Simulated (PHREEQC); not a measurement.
Consider water at 25 °C with 0.011 mol FeSO4, 0.012 mol NaH2PO4 and 0.2 mol NaCl per kg of water. Closed to the air; pH follows from the charge balance.

Equilibrium calculation in PHREEQC: ion-association model, phreeqc.dat.

Question: Give the saturation index SI = log(IAP/K) of Halite (NaCl), Melanterite (FeSO4:7H2O), Vivianite (Fe3(PO4)2:8H2O), before anything precipitates. Which could form?

Answer: Halite -3.23; Melanterite -3.29; Vivianite +1.56. Supersaturated: Vivianite. (pH 4.44.)

A positive SI says that a solid can form, not how fast.
